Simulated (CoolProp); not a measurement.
The fluid at 298.15 K and 7.98 MPa is throttled through a valve to 4.36 MPa with no heat exchange. The same conditions are run with several fluids, on thermodynamics alone (safety and materials aside).

Model: reference Helmholtz-energy equation of state of each fluid (ammonia: Gao 2020; R141b: Lemmon 2006; R410A: Lemmon 2003; R114: Platzer 1990; n-dodecane: Lemmon 2004), in CoolProp. The equations of Platzer and Polt are older, rougher fits. Blends and air are pseudo-pure fits.

Question: Rank ammonia, R141b, R410A, R114, n-dodecane by temperature change (K), highest first.

Answer: n-dodecane (+1.6), R141b (+1.4), R114 (+1.1), ammonia (+0.4), R410A (-0.4)

```tsv
fluid	final density (kg/m³)
ammonia	606
R141b	1240
R410A	1080
R114	1470
n-dodecane	748
```
